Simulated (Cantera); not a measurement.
Feed: 1 mol Ti, 83 mol H₂, 280 mol N₂, 0.6 mol C₃H₈, held at 1950 K and 750 Torr.

These are equilibrium values from Cantera (NASA tables, ideal gas, pure condensed phases), not measurements of a reactor. Mutual solubility and eutectic melting of coexisting phases are not modelled. TiN, TiC: taken at fixed stoichiometry. Condensed phases not in the tables: solid solutions among these carbides, nitrides and lower oxides. The numbers say what is thermodynamically allowed, not how fast it happens.

```
species             before     after
----------------  --------  --------
N₂                   0.764     0.757
H₂                   0.232     0.219
H                 0.000552    0.0221
CH₄                1.71e-5   5.66e-9
C₂H₂ (acetylene)   5.41e-5   2.02e-5
HCN                0.00331   0.00202
HNC               0.000172  0.000104
TiC(s), mol          0.481     1.000
TiN(s), mol          0.519         0
```
Gas species are given as mole fractions.

### Question
Name the change that produced these shifts.
A. pressure from 750 Torr to 0.0975 Torr
B. temperature from 1950 K to 1075 K
C. pressure from 750 Torr to 0.443 Torr
D. temperature from 1950 K to 1598 K

### Answer
C, pressure from 750 Torr to 0.443 Torr. TiC: taken at fixed stoichiometry
